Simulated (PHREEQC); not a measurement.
Part of a PHREEQC output (ion-association model, wateq4f.dat) (species under 1e-09 mol/kgw left out):

```
Initial solution 1.

-----------------------------Solution composition------------------------------

	Elements           Molality       Moles

	Cl                2.400e-02   2.400e-02
	F                 4.422e-02   4.422e-02
	Na                2.400e-02   2.400e-02
	Si                3.600e-05   3.600e-05

----------------------------Description of solution----------------------------

                                       pH  =   2.367      Charge balance
                                       pe  =   4.000
                        Activity of water  =   0.998
                 Ionic strength (mol/kgw)  =   2.893e-02
                       Mass of water (kg)  =   1.000e+00
                 Total alkalinity (eq/kg)  =  -4.422e-02
                       Temperature (°C)  =  50.00
                  Electrical balance (eq)  =  -2.388e-13
 Percent error, 100*(Cat-|An|)/(Cat+|An|)  =  -0.00
                               Iterations  =  10
                                  Total H  = 1.110565e+02
                                  Total O  = 5.550622e+01

----------------------------Distribution of species----------------------------

                                               Log       Log       Log    mole V
   Species          Molality    Activity  Molality  Activity     Gamma  cm³/mol

   H+              4.932e-03   4.293e-03    -2.307    -2.367    -0.060      0.00
   H2O             5.551e+01   9.984e-01     1.744    -0.001     0.000     18.23
Cl            2.400e-02
   Cl-             2.400e-02   2.017e-02    -1.620    -1.695    -0.075     (0)
F             4.422e-02
   HF              3.586e-02   3.610e-02    -1.445    -1.442     0.003     (0)
   F-              4.167e-03   3.499e-03    -2.380    -2.456    -0.076     (0)
   H2F2            1.314e-03   1.322e-03    -2.882    -2.879     0.003     (0)
   HF2-            6.524e-04   5.478e-04    -3.185    -3.261    -0.076     (0)
   NaF             4.060e-05   4.087e-05    -4.391    -4.389     0.003     (0)
   SiF6-2          3.600e-05   1.874e-05    -4.444    -4.727    -0.283     (0)
Na            2.400e-02
   Na+             2.396e-02   2.030e-02    -1.621    -1.692    -0.072     (0)
   NaF             4.060e-05   4.087e-05    -4.391    -4.389     0.003     (0)
Si            3.600e-05
   SiF6-2          3.600e-05   1.874e-05    -4.444    -4.727    -0.283     (0)

------------------------------Saturation indices-------------------------------

  Phase               SI** log IAP   log K(323 K,   1 atm)

  Chalcedony       -6.50     -9.78   -3.28  SiO2
  Cristobalite     -6.51     -9.78   -3.28  SiO2
  H2(g)           -12.73    -15.98   -3.25  H2
  H2O(g)           -0.91     -0.00    0.91  H2O
  Halite           -5.02     -3.39    1.63  NaCl
  O2(g)           -49.94    -52.97   -3.03  O2
  Quartz           -6.14     -9.78   -3.64  SiO2
  Silicagel        -7.01     -9.78   -2.77  SiO2
  SiO2(a)          -7.26     -9.78   -2.52  SiO2

**For a gas, SI = log10(fugacity). Fugacity = pressure * phi / 1 atm.
  For ideal gases, phi = 1.
```

### Question
What share of the F does its main species hold, and what mean charge does dissolved F carry?

### Answer
HF holds 81 % of the F; over all its species the charge per F is -0.11.

Precipitation was switched off in this run. wateq4f.dat counts part of the HF as a dimer, H2F2, which phreeqc.dat doesn't know; its constant is uncertain. Away from 25 °C the constants follow the database's enthalpies or fits; those with neither stay at their 25 °C values. SiF6-2 is the database's only silicon fluoride. Rows of some solids may be left out of the saturation table. The pe isn't typed and stays at its default of 4, so the indices of metals, sulfur and redox gases mean little. Solids whose constants lack an enthalpy keep their 25 °C log K in the table.
